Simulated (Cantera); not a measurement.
Cantera run, input and output.

```python
import numpy as np
import cantera as ct

gas = ct.Solution("gri30.yaml")
gas.TPX = 1525, 1000000, {'C2H4': 0.0034, 'O2': 0.0069, 'N2': 1}
reactor = ct.IdealGasConstPressureReactor(gas, energy="off", clone=False)
net = ct.ReactorNet([reactor])
net.rtol, net.atol = 1e-08, 1e-18
show = ['C2H4', 'O2', 'CH3', 'NO', 'O', 'C2H6', 'CH4']
times = np.geomspace(5e-06, 4, 11)

steps = ct.SolutionArray(gas, extra=["t"])
rows = []
print(f"{'t/s':>10s}{'T/K':>9s}{'P/Pa':>11s}" + "".join(f"{s:>11s}" for s in show))
for t in times:
    while net.time < t:
        t_next = net.step()
        steps.append(gas.state, t=t_next)
    rows.append([np.interp(t, steps.t, y) for y in (steps.T, steps.P, *steps(*show).X.T)])
    print(f"{t:10.3e}{rows[-1][0]:9.1f}{rows[-1][1]:11.4g}" + "".join(f"{x:11.3e}" for x in rows[-1][2:]))
rate = np.gradient(steps.T, steps.t)
print("integrator steps:", len(steps.t))
if steps.T.max() > steps.T[0] + 200:
    print(f"time of steepest temperature rise: {steps.t[rate.argmax()]:.4e} s")
gas.TPX = 1525, 1000000, {'C2H4': 0.0034, 'O2': 0.0069, 'N2': 1}
gas.equilibrate("TP")
print(f"equilibrium (TP): T = {gas.T:.1f} K  " + "  ".join(f"{s} {gas[s].X[0]:.3e}" for s in show))
```

Output:

```
       t/s      T/K       P/Pa       C2H4         O2        CH3         NO          O       C2H6        CH4
 5.000e-06   1525.0      1e+06  3.365e-03  6.830e-03  5.634e-09  6.358e-16  1.568e-09  1.604e-14  5.238e-11
 1.947e-05   1525.0      1e+06  3.354e-03  6.824e-03  2.137e-06  5.146e-13  4.012e-07  2.730e-09  5.359e-08
 7.579e-05   1525.0      1e+06  3.684e-04  3.182e-03  4.159e-05  8.218e-07  8.557e-06  6.700e-06  2.973e-04
 2.951e-04   1525.0      1e+06  1.399e-05  9.259e-04  1.319e-05  1.827e-06  3.210e-06  1.442e-06  1.548e-04
 1.149e-03   1525.0      1e+06  2.154e-06  2.224e-04  4.055e-06  2.397e-06  4.711e-07  4.046e-07  6.336e-05
 4.472e-03   1525.0      1e+06  8.680e-07  6.408e-05  1.371e-06  2.371e-06  3.451e-08  1.384e-07  4.615e-05
 1.741e-02   1525.0      1e+06  2.184e-07  1.784e-05  4.671e-07  2.250e-06  2.867e-09  2.589e-08  4.350e-05
 6.778e-02   1525.0      1e+06  6.976e-08  3.098e-06  1.971e-07  2.092e-06  2.085e-10  5.347e-09  4.292e-05
 2.639e-01   1525.0      1e+06  5.982e-08  4.008e-08  1.426e-07  1.725e-06  5.458e-12  2.854e-09  4.183e-05
 1.027e+00   1525.0      1e+06  6.167e-08  2.381e-12  1.218e-07  8.073e-07  2.724e-12  2.069e-09  3.856e-05
 4.000e+00   1525.0      1e+06  4.987e-08  2.193e-12  9.311e-08  2.673e-07  2.595e-12  1.208e-09  2.987e-05
integrator steps: 2256
equilibrium (TP): T = 1525.0 K  C2H4 1.740e-19  O2 2.135e-12  CH3 1.376e-14  NO 4.948e-09  O 2.634e-12  C2H6 3.042e-23  CH4 4.458e-12
```

Detailed kinetics in Cantera: GRI-Mech 3.0 (53 species, 325 reactions). GRI-Mech 3.0 was tuned for natural gas; its chemistry of ethylene as a main component is partial and can be far from experiment.
